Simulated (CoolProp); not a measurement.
A single-stage vapour-compression cycle with the fluid: evaporating at 222.15 K (dew point), condensing at 245.15 K (bubble point), superheat 5 K, subcooling 8 K, compressor efficiency 0.75, no pressure losses. The same conditions are run with several fluids, on thermodynamics alone (safety and materials aside).

Values from CoolProp's reference Helmholtz-energy equation of state of each fluid (carbonyl sulfide: Lemmon 2006; hydrogen chloride: Thol 2018; chlorine: Thol 2021; sulfur dioxide: Gao 2016; R22: Kamei 1995; R1234ze(E): Thol 2016).

| fluid | cooling COP | pressure ratio | discharge temperature (K) | refrigerating effect (kJ/kg) | volumetric capacity (kJ/m³) |
|---|---|---|---|---|---|
| carbonyl sulfide | 6.76 | 2.62 | 295.3 | 295 | 938 |
| hydrogen chloride | 6.51 | 2.27 | 301.3 | 382 | 4050 |
| chlorine | 6.61 | 2.92 | 319.4 | 285 | 485 |
| sulfur dioxide | 6.55 | 3.91 | 328.9 | 407 | 150 |
| R22 | 6.85 | 2.91 | 284.3 | 227 | 651 |
| R1234ze(E) | 7.01 | 3.41 | 264.2 | 198 | 239 |
